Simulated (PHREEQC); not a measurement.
Predominance of As at 25 °C: total As 3e-05 mol/kgw, P 0.035, in an inert sodium salt; pH is set by adding NaOH or an inert acid, and the ionic strength runs from 0.12 to 0.42 mol/kgw over the map. No CO2 enters from the air. The second axis is pe, inside the stability field of water, with full redox equilibrium. Solids allowed: Arsenolite, As_native. Others were left out.  Each point names the form that holds most of the As.

All values are PHREEQC results (ion-association model, wateq4f.dat), not measurements.

Question: Which form predominates at each of these points? (1) pH 13, pe 5 (Eh 0.30 V); (2) pH 3, pe 3.5 (Eh 0.21 V); (3) pH 5, pe 5 (Eh 0.30 V); (4) pH 1, pe 15.5 (Eh 0.92 V); (5) pH 6, pe -1 (Eh -0.06 V); (6) pH 1, pe 12.5 (Eh 0.74 V); (7) pH 5, pe 14 (Eh 0.83 V).

Answer: (1) AsO4-3; (2) H3AsO3 (aq); (3) H2AsO4-; (4) H3AsO4 (aq); (5) H3AsO3 (aq); (6) H3AsO4 (aq); (7) H2AsO4-.

Phases and species missing from the database can't appear, and slow reactions may keep a real system off this map. H3PO4, which wateq4f.dat lacks, is added to it with the constant of phreeqc.dat.
